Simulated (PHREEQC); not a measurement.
PHREEQC input (ion-association model, phreeqc.dat):

```
SOLUTION 1
  temp 70
  units mg/L
  pH 1.93
  pe 9.3
  Na 46.7
  K 10.5
  Ca 32
  Mg 75.4
  Cl 63.5
  S(6) 1510 as SO4
  B 0.0165
  N(5) 0.0758 as NO3
END
```

Output (species under 1e-10 mol/kgw left out):

```
Initial solution 1.

-----------------------------Solution composition------------------------------

	Elements           Molality       Moles

	B                 1.529e-06   1.529e-06
	Ca                7.998e-04   7.998e-04
	Cl                1.794e-03   1.794e-03
	K                 2.690e-04   2.690e-04
	Mg                3.107e-03   3.107e-03
	N(5)              1.225e-06   1.225e-06
	Na                2.035e-03   2.035e-03
	S(6)              1.575e-02   1.575e-02

----------------------------Description of solution----------------------------

                                       pH  =   1.930
                                       pe  =   9.300
    Specific Conductance (µS/cm,  70°C)  = 12424
                        Density (g/cm³)  =   0.97903
                               Volume (L)  =   1.02322
                        Activity of water  =   0.999
                 Ionic strength (mol/kgw)  =   2.733e-02
                       Mass of water (kg)  =   1.000e+00
                 Total alkalinity (eq/kg)  =  -2.323e-02
                       Temperature (°C)  =  70.00
                  Electrical balance (eq)  =   5.853e-05
 Percent error, 100*(Cat-|An|)/(Cat+|An|)  =   0.14
                               Iterations  =   6
                                  Total H  = 1.110357e+02
                                  Total O  = 5.556921e+01

----------------------------Distribution of species----------------------------

                                               Log       Log       Log    mole V
   Species          Molality    Activity  Molality  Activity     Gamma  cm³/mol

   H+              1.354e-02   1.175e-02    -1.869    -1.930    -0.061      0.00
   H2O             5.551e+01   9.994e-01     1.744    -0.000     0.000     18.43
B             1.529e-06
   H3BO3           1.529e-06   1.539e-06    -5.816    -5.813     0.003     41.43
Ca            7.998e-04
   Ca+2            5.951e-04   3.093e-04    -3.225    -3.510    -0.284    -18.03
   CaSO4           1.688e-04   1.698e-04    -3.773    -3.770     0.003      8.53
   CaHSO4+         3.591e-05   3.024e-05    -4.445    -4.519    -0.075     (0)
Cl            1.794e-03
   Cl-             1.794e-03   1.505e-03    -2.746    -2.822    -0.076     17.95
K             2.690e-04
   K+              2.608e-04   2.185e-04    -3.584    -3.661    -0.077     10.00
   KSO4-           8.235e-06   6.994e-06    -5.084    -5.155    -0.071     34.29
Mg            3.107e-03
   Mg+2            1.750e-03   9.242e-04    -2.757    -3.034    -0.277    -23.07
   MgSO4           1.357e-03   1.366e-03    -2.867    -2.865     0.003      6.87
N(5)          1.225e-06
   NO3-            1.225e-06   1.021e-06    -5.912    -5.991    -0.079     32.06
Na            2.035e-03
   Na+             2.005e-03   1.695e-03    -2.698    -2.771    -0.073      0.11
   NaSO4-          2.952e-05   2.507e-05    -4.530    -4.601    -0.071     11.68
S(6)          1.575e-02
   HSO4-           9.657e-03   8.133e-03    -2.015    -2.090    -0.075     41.57
   SO4-2           4.489e-03   2.303e-03    -2.348    -2.638    -0.290     16.40
   MgSO4           1.357e-03   1.366e-03    -2.867    -2.865     0.003      6.87
   CaSO4           1.688e-04   1.698e-04    -3.773    -3.770     0.003      8.53
   CaHSO4+         3.591e-05   3.024e-05    -4.445    -4.519    -0.075     (0)
   NaSO4-          2.952e-05   2.507e-05    -4.530    -4.601    -0.071     11.68
   KSO4-           8.235e-06   6.994e-06    -5.084    -5.155    -0.071     34.29

------------------------------Saturation indices-------------------------------

  Phase               SI** log IAP   log K(343 K,   1 atm)

  Gypsum           -1.45     -6.15   -4.69  CaSO4:2H2O
  H2(g)           -22.64    -25.78   -3.14  H2
  H2O(g)           -0.52     -0.00    0.51  H2O
  Halite           -7.19     -5.59    1.60  NaCl
  O2(g)           -25.12    -28.20   -3.09  O2
  Sylvite          -7.58     -6.48    1.10  KCl

**For a gas, SI = log10(fugacity). Fugacity = pressure * phi / 1 atm.
  For ideal gases, phi = 1.
```

No solid was allowed to form. At this temperature some constants are extrapolated from 25 °C, and those without enthalpy data are left unchanged. Rows of some solids may be left out of the saturation table. Solids whose constants lack an enthalpy keep their 25 °C log K in the table.
